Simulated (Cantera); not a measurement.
Input (Python, Cantera) and output of one run.

```python
import numpy as np
import cantera as ct

gas_names = """
    C CN CO CO2 C2 CCN CNC C2N2 C2O C3 C3O2 C4 C4N2 C5 N NCO NO NO2 NO3 N2 N2O O O2 O3 Si SiC SiC2 SiN
    SiO SiO2 Si2 Si2C Si2N Si3
""".split()
cond_names = """
    C(gr) Si(cr) Si(L) SiC(b) SiO2(Lqz) SiO2(hqz) SiO2(L) Si2N2O(s) Si3N4(a)
""".split()


# ... load() reads the species with a 1 bar reference pressure and builds the phases ...
atoms = {
    'SiC': {'Si': 1, 'C': 1},
    'CO2': {'C': 1, 'O': 2},
    'N2': {'N': 2},
}
top_T = {'C(gr)': 4500, 'SiC(b)': 3050, 'Si2N2O(s)': 2100, 'Si3N4(a)': 2400}  # K; cautious upper limits of use, not melting points


# ... equilibrate(T, P, feed) seeds the gas with the atoms and calls Mixture.equilibrate('TP', solver="vcs", rtol=1e-11, max_steps=5000) ...
results = []
feed = {'SiC': 1, 'CO2': 0.19, 'N2': 20}  # mol
P = 710000  # Pa
for T in [1073, 1173, 1273, 1373, 1473, 1573, 1673, 1773, 1873, 1973, 2073]:
    mix = equilibrate(T, P, feed)
    results.append((T, P, feed, dict(zip(mix.species_names, mix.species_moles))))
    x = sorted(zip(gas.X, gas.species_names), reverse=True)
    print(f"T = {T:g} K  P = {P:g} Pa  gas = {mix.phase_moles(0):.4g} mol")
    print("   x: " + "  ".join(f"{s} {v:.3e}" for v, s in x if v > 1e-06))
    print("   condensed (mol): " + ("  ".join(f"{mix.phase(i).name} {mix.phase_moles(i):.4g}"
          for i in range(1, mix.n_phases) if mix.phase_moles(i) > 1e-12) or "none"))
```

Output:

```
T = 1073 K  P = 710000 Pa  gas = 19.46 mol
   x: N2 1.000e+00
   condensed (mol): C(gr) 1.19  Si2N2O(s) 0.38  Si3N4(a) 0.08
T = 1173 K  P = 710000 Pa  gas = 19.46 mol
   x: N2 1.000e+00
   condensed (mol): C(gr) 1.19  Si2N2O(s) 0.38  Si3N4(a) 0.08
T = 1273 K  P = 710000 Pa  gas = 19.46 mol
   x: N2 1.000e+00
   condensed (mol): C(gr) 1.19  Si2N2O(s) 0.38  Si3N4(a) 0.08
T = 1373 K  P = 710000 Pa  gas = 19.46 mol
   x: N2 1.000e+00  CO 2.125e-06
   condensed (mol): C(gr) 1.19  Si2N2O(s) 0.38  Si3N4(a) 0.08003
T = 1473 K  P = 710000 Pa  gas = 19.46 mol
   x: N2 1.000e+00  CO 1.489e-05
   condensed (mol): C(gr) 1.19  Si2N2O(s) 0.3797  Si3N4(a) 0.08019
T = 1573 K  P = 710000 Pa  gas = 19.46 mol
   x: N2 9.999e-01  CO 8.110e-05
   condensed (mol): C(gr) 1.188  Si2N2O(s) 0.3784  Si3N4(a) 0.08105
T = 1673 K  P = 710000 Pa  gas = 19.46 mol
   x: N2 9.996e-01  CO 3.592e-04
   condensed (mol): C(gr) 1.183  Si2N2O(s) 0.373  Si3N4(a) 0.08466
T = 1773 K  P = 710000 Pa  gas = 19.48 mol
   x: N2 9.987e-01  CO 1.340e-03  SiO 2.776e-06
   condensed (mol): C(gr) 1.164  Si2N2O(s) 0.3539  Si3N4(a) 0.09741
T = 1873 K  P = 710000 Pa  gas = 19.52 mol
   x: N2 9.957e-01  CO 4.324e-03  SiO 2.196e-05
   condensed (mol): C(gr) 1.106  Si2N2O(s) 0.2952  Si3N4(a) 0.1364
T = 1973 K  P = 710000 Pa  gas = 20.26 mol
   x: N2 9.843e-01  CO 1.558e-02  SiO 1.658e-04  C2N2 1.138e-06
   condensed (mol): SiC(b) 0.8744  Si2N2O(s) 0.06111
T = 2073 K  P = 710000 Pa  gas = 20.27 mol
   x: N2 9.839e-01  CO 1.537e-02  SiO 7.509e-04  Si 2.108e-06  SiN 1.226e-06
   condensed (mol): SiC(b) 0.8784  Si2N2O(s) 0.05317
```

Equilibrium computed with Cantera from the NASA thermochemical tables; the gas is ideal and each condensed phase is pure. N2 is the only nitrogen source here; it is nearly inert below about 1500 K, so the nitride shown seldom forms there in practice. Mutual solubility and eutectic melting of coexisting phases are not modelled.
